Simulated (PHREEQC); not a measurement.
Model water analysis in mg/L, 10 °C, pH 6.08, pe 0.4: Na 2.41; K 0.197; Ca 2.12; Mg 0.612; Cl 5.82; S(6) as SO4 2.53; Alkalinity as HCO3 3.07; Sr 0.107; Br 0.00347.

Na is adjusted to close the charge balance.
Valence states are taken as typed.

Equilibrium calculation in PHREEQC: ion-association model, wateq4f.dat.

```csv
quantity,before,after
CO2 (mol/kgw),0.000121,6.01e-5
HCO3- (mol/kgw),5.11e-5,5.07e-5
CaSO4 (mol/kgw),1.99e-7,1.99e-7
MgSO4 (mol/kgw),8.59e-8,8.59e-8
CaHCO3+ (mol/kgw),2.30e-8,2.28e-8
MgHCO3+ (mol/kgw),1.32e-8,1.31e-8
SI of Celestite (SrSO4),-3.94,-3.94
SI of Gypsum (CaSO4:2H2O),-4.35,-4.35
```

Name the change that produced these shifts.
(A) Br from 0.00347 to 0.00173 mg/L
(B) all concentrations times 3 at the same typed pH
(C) temperature from 10 to 80 °C at the same typed pH
(D) pH from 6.08 to 6.38 at the same alkalinity

D, pH from 6.08 to 6.38 at the same alkalinity

No solid was allowed to form. Away from 25 °C the constants follow the database's enthalpies or fits; those with neither stay at their 25 °C values.
